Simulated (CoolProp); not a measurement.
The fluid at 302.61 K and 0.00744 MPa expands adiabatically to 0.000544 MPa with isentropic efficiency 0.85. The same conditions are run with several fluids, on thermodynamics alone (safety and materials aside).

The numbers come from the reference Helmholtz-energy equation of state of each fluid (ethanol: Schroeder 2014; R1123: Akasaka 2020; oxygen: Schmidt 1985; C3F8 (R218): Lemmon 2006) in CoolProp.

### Question
Rank ethanol, R1123, oxygen, C3F8 (R218) by work (kJ/kg), highest first.

### Answer
oxygen (123), ethanol (107), R1123 (57.9), C3F8 (R218) (27.6)

```tsv
fluid	final temperature (K)	final phase	final density (kg/m³)
ethanol	258.7	two-phase, vapour fraction 0.949	0.0123
R1123	228.3	gas	0.0235
oxygen	167.5	gas	0.0125
C3F8 (R218)	266.4	gas	0.0462
```

Above 300 K oxygen's equation is extrapolated.
